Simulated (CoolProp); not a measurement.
The fluid at 447.26 K and 0.0217 MPa flows at 0.087 m/s in a round tube of 100 mm bore and 45 µm roughness, fully developed (64/Re and Nu = 3.66 if laminar; Colebrook and Gnielinski if turbulent). The same conditions are run with several fluids, on thermodynamics alone (safety and materials aside).

Values from CoolProp's reference Helmholtz-energy equation of state of each fluid (n-dodecane: Lemmon 2004; R152A: Outcalt 1996; dry air: Lemmon 2000; R22: Kamei 1995; isobutane: Bücker 2006). Blends and air are pseudo-pure fits.

Rank n-dodecane, R152A, dry air, R22, isobutane by Reynolds number, highest first.

n-dodecane (1300), isobutane (268), R22 (215), R152A (203), dry air (58.8)

```csv
fluid,Darcy friction factor,pressure drop (Pa/m),heat-transfer coefficient (W/(m² K)),mass flow (kg/h)
n-dodecane,0.0491,0.00189,0.735,2.50
R152A,0.316,0.00461,1.05,0.949
dry air,1.09,0.00696,1.34,0.416
R22,0.298,0.00569,0.836,1.24
isobutane,0.238,0.00306,1.29,0.836
```

Transport values come from each fluid's own correlations; those of R152A, R22 are estimates that may be off by 10 % or more.
